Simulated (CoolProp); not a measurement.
A single-stage vapour-compression cycle with the fluid: evaporating at 201.15 K (dew point), condensing at 257.15 K (bubble point), superheat 2 K, subcooling 8 K, compressor efficiency 0.6, no pressure losses. The same conditions are run with several fluids, on thermodynamics alone (safety and materials aside).

Model: reference Helmholtz-energy equation of state of each fluid (R143a: Lemmon and Jacobsen 2000; R125: Lemmon 2005; R115: Lemmon 2016; CHF3 (R23): Penoncello 2003; nitrous oxide: Lemmon 2006), in CoolProp.

```json
[
 {"fluid": "R143a", "cooling COP": "1.80", "pressure ratio": "13.8", "discharge temperature (K)": "324.7", "refrigerating effect (kJ/kg)": "181", "volumetric capacity (kJ/m³)": "243"},
 {"fluid": "R125", "cooling COP": "1.77", "pressure ratio": "14.7", "discharge temperature (K)": "306.2", "refrigerating effect (kJ/kg)": "124", "volumetric capacity (kJ/m³)": "237"},
 {"fluid": "R115", "cooling COP": "1.75", "pressure ratio": "14.6", "discharge temperature (K)": "290.2", "refrigerating effect (kJ/kg)": "93.8", "volumetric capacity (kJ/m³)": "153"},
 {"fluid": "CHF3 (R23)", "cooling COP": "1.66", "pressure ratio": "9.02", "discharge temperature (K)": "353.8", "refrigerating effect (kJ/kg)": "168", "volumetric capacity (kJ/m³)": "1290"},
 {"fluid": "nitrous oxide", "cooling COP": "1.65", "pressure ratio": "8.17", "discharge temperature (K)": "396.2", "refrigerating effect (kJ/kg)": "269", "volumetric capacity (kJ/m³)": "1820"}
]
```
